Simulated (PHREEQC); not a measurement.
0.67 mol of Quartz (SiO2) reacts with 1 kg of water at 80 °C by the database's rate law, with 11 m² per mol, salt factor 1. O2 is buffered at 0.21 atm. CO2 is held at log p = -1.5 (atm). Nothing may precipitate in this run.

Base run: PHREEQC, ion-association model, phreeqc.dat. Each further column changes one thing. The table gives dissolved Si (mol/kgw).

```
time (s)      base  surface area ten times larger  temperature from 80 to 95 °C
--------  --------  -----------------------------  ----------------------------
625000     2.60e-5                       0.000207                       8.73e-5
1880000    7.41e-5                       0.000402                      0.000231
3750000   0.000137                       0.000484                      0.000388
5620000   0.000191                       0.000501                      0.000494
6880000   0.000223                       0.000504                      0.000544
8120000   0.000251                       0.000505                      0.000583
1.00e7    0.000288                       0.000505                      0.000626
```

At this temperature some constants are extrapolated from 25 °C, and those without enthalpy data are left unchanged.
